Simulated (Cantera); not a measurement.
A perfectly stirred reactor is fed with CH4 : CO2 = 1 : 0.93 (molar parts), at 100.0 Torr; it is held at 1898 K, and followed from long to short residence time.

Computed with Cantera and GRI-Mech 3.0 (53 species, 325 reactions).

One state of this run: x CH4 = 0.249; x CO2 = 0.357; x CH3 = 0.00783; x H2O2 = <1e-12; x CH2O = 0.000110; x H2 = 0.217. x: mole fraction; the columns are a selection and need not sum to one.

Which value of τ (s) does it belong to?
A. 0.0077
B. 0.00012
C. 1.9
D. 0.0019

D, 0.0019
